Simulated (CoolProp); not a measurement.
The fluid at 293.15 K and 6.25 MPa is throttled through a valve to 3.02 MPa with no heat exchange. The same conditions are run with several fluids, on thermodynamics alone (safety and materials aside).

Model: reference Helmholtz-energy equation of state of each fluid (hydrogen chloride: Thol 2018; R1234ze(Z): Akasaka 2019; ethane: Bücker 2006; vinyl chloride: Thol 2022; n-butane: Bücker 2006), in CoolProp.

**Question.** Rank hydrogen chloride, R1234ze(Z), ethane, vinyl chloride, n-butane by temperature change (K), highest first.

**Answer.** n-butane (+1.1), vinyl chloride (+1.0), R1234ze(Z) (+0.9), ethane (-10.0), hydrogen chloride (-14.0)

| fluid | final phase | final density (kg/m³) |
|---|---|---|
| hydrogen chloride | two-phase, vapour fraction 0.095 | 409 |
| R1234ze(Z) | liquid | 1240 |
| ethane | two-phase, vapour fraction 0.101 | 248 |
| vinyl chloride | liquid | 912 |
| n-butane | liquid | 582 |
